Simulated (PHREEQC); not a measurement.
A solution holds 4.1 mol CaCl2, 2.3 mol FeCl2 and 4.7 mol MgCl2 per kg of water, at 25 °C. Closed to the air; pH follows from the charge balance.

The numbers come from PHREEQC with the Pitzer model, pitzer.dat.

Task: Give the saturation index SI = log(IAP/K) of Bischofite (MgCl2:6H2O), MgCl2_4H2O (MgCl2:4H2O), before anything precipitates. Which could form?

Result: Bischofite +0.54; MgCl2_4H2O +0.92. Supersaturated: Bischofite, MgCl2_4H2O. (pH -0.38.)

In brines, pH and single-ion activities rest on the MacInnes convention.
